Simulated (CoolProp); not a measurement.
A single-stage vapour-compression cycle with the fluid: evaporating at 254.15 K (dew point), condensing at 305.15 K (bubble point), superheat 0 K, subcooling 5 K, compressor efficiency 0.6, no pressure losses. The same conditions are run with several fluids, on thermodynamics alone (safety and materials aside).

The numbers come from the reference Helmholtz-energy equation of state of each fluid (trans-2-butene: Lemmon 2005; R152A: Outcalt 1996; hydrogen chloride: Thol 2018; vinyl chloride: Thol 2022; R1234yf: Lemmon 2022) in CoolProp.

### Question
Rank trans-2-butene, R152A, hydrogen chloride, vinyl chloride, R1234yf by cooling COP, highest first.

### Answer
vinyl chloride (2.59), trans-2-butene (2.57), R152A (2.52), R1234yf (2.32), hydrogen chloride (2.09)

| fluid | pressure ratio | discharge temperature (K) | refrigerating effect (kJ/kg) | volumetric capacity (kJ/m³) |
|---|---|---|---|---|
| trans-2-butene | 6.55 | 338.5 | 320 | 386 |
| R152A | 5.80 | 355.7 | 246 | 1020 |
| hydrogen chloride | 3.63 | 410.3 | 256 | 8180 |
| vinyl chloride | 5.92 | 383.3 | 290 | 720 |
| R1234yf | 5.27 | 320.9 | 114 | 1030 |
